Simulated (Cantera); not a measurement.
A freely propagating, adiabatic, planar premixed flame of C₂H₄ : O₂ : N₂ : CO₂ = 1 : 4.05 : 15.2 : 3.7 (molar parts), equivalence ratio 0.74, unburnt at 650 K and 100.0 Torr; multicomponent transport, grid criteria slope 0.08 and curve 0.16, no radiation.

Model: GRI-Mech 3.0 (53 species, 325 reactions), integrated in Cantera. GRI-Mech 3.0 was tuned for natural gas; its chemistry of ethylene as a main component is partial and can be far from experiment. Burning velocities carry a grid error of a few per cent, more on coarse grids.

x: mole fraction of selected species; z is measured from the peak of heat release.

```json
[
 {"z (mm)": "-7.64", "T (K)": "650", "u (m/s)": "1.71", "x C₂H₄": "0.0417", "x O₂": "0.169", "x CO₂": "0.154", "x H₂O₂": "1.21e-8", "x CH₂CO": "<1e-8", "x CH₃": "<1e-8"},
 {"z (mm)": "-5.09", "T (K)": "650", "u (m/s)": "1.71", "x C₂H₄": "0.0417", "x O₂": "0.169", "x CO₂": "0.154", "x H₂O₂": "1.92e-7", "x CH₂CO": "2.49e-8", "x CH₃": "4.36e-8"},
 {"z (mm)": "-3.82", "T (K)": "651", "u (m/s)": "1.71", "x C₂H₄": "0.0417", "x O₂": "0.169", "x CO₂": "0.154", "x H₂O₂": "9.50e-7", "x CH₂CO": "1.68e-7", "x CH₃": "1.90e-7"},
 {"z (mm)": "-2.55", "T (K)": "658", "u (m/s)": "1.74", "x C₂H₄": "0.0415", "x O₂": "0.168", "x CO₂": "0.154", "x H₂O₂": "8.47e-6", "x CH₂CO": "3.43e-6", "x CH₃": "1.46e-6"},
 {"z (mm)": "-1.27", "T (K)": "796", "u (m/s)": "2.12", "x C₂H₄": "0.0362", "x O₂": "0.155", "x CO₂": "0.153", "x H₂O₂": "6.34e-5", "x CH₂CO": "0.000225", "x CH₃": "8.30e-5"},
 {"z (mm)": "-0.636", "T (K)": "1072", "u (m/s)": "2.89", "x C₂H₄": "0.0229", "x O₂": "0.128", "x CO₂": "0.155", "x H₂O₂": "6.39e-5", "x CH₂CO": "0.00117", "x CH₃": "0.000363"},
 {"z (mm)": "0", "T (K)": "(withheld)", "u (m/s)": "3.76", "x C₂H₄": "(withheld)", "x O₂": "(withheld)", "x CO₂": "0.161", "x H₂O₂": "(withheld)", "x CH₂CO": "(withheld)", "x CH₃": "(withheld)"},
 {"z (mm)": "0.636", "T (K)": "1520", "u (m/s)": "4.16", "x C₂H₄": "(withheld)", "x O₂": "(withheld)", "x CO₂": "0.168", "x H₂O₂": "(withheld)", "x CH₂CO": "(withheld)", "x CH₃": "(withheld)"},
 {"z (mm)": "1.27", "T (K)": "1550", "u (m/s)": "4.24", "x C₂H₄": "1.41e-5", "x O₂": "0.0684", "x CO₂": "0.175", "x H₂O₂": "1.72e-7", "x CH₂CO": "2.95e-5", "x CH₃": "3.74e-6"},
 {"z (mm)": "2.55", "T (K)": "1573", "u (m/s)": "4.29", "x C₂H₄": "<1e-8", "x O₂": "0.0632", "x CO₂": "0.184", "x H₂O₂": "1.64e-7", "x CH₂CO": "7.98e-8", "x CH₃": "1.12e-8"},
 {"z (mm)": "5.09", "T (K)": "1605", "u (m/s)": "4.36", "x C₂H₄": "<1e-8", "x O₂": "0.0602", "x CO₂": "0.192", "x H₂O₂": "1.44e-7", "x CH₂CO": "<1e-8", "x CH₃": "<1e-8"},
 {"z (mm)": "10.2", "T (K)": "1649", "u (m/s)": "4.47", "x C₂H₄": "<1e-8", "x O₂": "0.0585", "x CO₂": "0.196", "x H₂O₂": "1.13e-7", "x CH₂CO": "<1e-8", "x CH₃": "<1e-8"},
 {"z (mm)": "20.4", "T (K)": "1706", "u (m/s)": "4.60", "x C₂H₄": "<1e-8", "x O₂": "0.0567", "x CO₂": "0.201", "x H₂O₂": "8.01e-8", "x CH₂CO": "<1e-8", "x CH₃": "<1e-8"}
]
```

Some entries are withheld; supply them.


- 0, T (K): 1378
- 0, x C₂H₄: 0.00646
- 0, x O₂: 0.0957
- 0, x H₂O₂: 8.93e-6
- 0, x CH₂CO: 0.00147
- 0, x CH₃: 0.000417
- 0.636, x C₂H₄: 0.000492
- 0.636, x O₂: 0.0760
- 0.636, x H₂O₂: 2.59e-7
- 0.636, x CH₂CO: 0.000369
- 0.636, x CH₃: 7.30e-5
